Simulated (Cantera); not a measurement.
Charge: 1 mol HF, 0.14 mol SO2, 0.22 mol O2, equilibrated at 575 K and 410000 Pa.

Cantera equilibrium calculation (NASA polynomials, part measured and part estimated; ideal gas, pure solids and liquids). Candidate condensed phases: H2O, H2SO4, S; 43 gas species. Kinetics and transport are ignored.

Base state: HF 0.732, O2 0.130, HSO3F 0.0882, SO2F2 0.0217, H2O 0.0158, H2SO4 0.00596, SO3 0.00536, H2F2 0.00120 (mole fractions); condensed: gas only.

Task: What changes in the equilibrium state with this change: temperature from 575 K to 2825 K?

Result: 
| species | before | after |
|---|---|---|
| HF | 0.732 | 0.713 |
| O2 | 0.130 | 0.152 |
| SO2 | 6.38e-7 | 0.0979 |
| HSO3F | 0.0882 | 2.72e-9 |
| F | <1e-9 | 0.0129 |
| O | <1e-9 | 0.0115 |
| SO2F2 | 0.0217 | 8.49e-8 |
| H2O | 0.0158 | 0.00384 |
| H2SO4 | 0.00596 | <1e-9 |
| OH | <1e-9 | 0.00450 |
| SO | <1e-9 | 0.00367 |

Task: What changes in the equilibrium state with this change: pressure from 410000 Pa to 36.0 Pa?

Result: 
| species | before | after |
|---|---|---|
| HF | 0.732 | 0.774 |
| O2 | 0.130 | 0.117 |
| SO3 | 0.00536 | 0.106 |
| HSO3F | 0.0882 | 0.000162 |
| SO2F2 | 0.0217 | 0.000816 |
| H2O | 0.0158 | 0.000816 |
| H2SO4 | 0.00596 | 5.36e-7 |
| H2F2 | 0.00120 | 1.18e-7 |

Task: What changes in the equilibrium state with this change: pressure from 410000 Pa to 101000 Pa?

Result: 
```tsv
species	before	after
HF	0.732	0.737
O2	0.130	0.128
HSO3F	0.0882	0.0762
SO3	0.00536	0.0186
SO2F2	0.0217	0.0199
H2O	0.0158	0.0150
H2F2	0.00120	0.000301
H2SO4	0.00596	0.00486
```
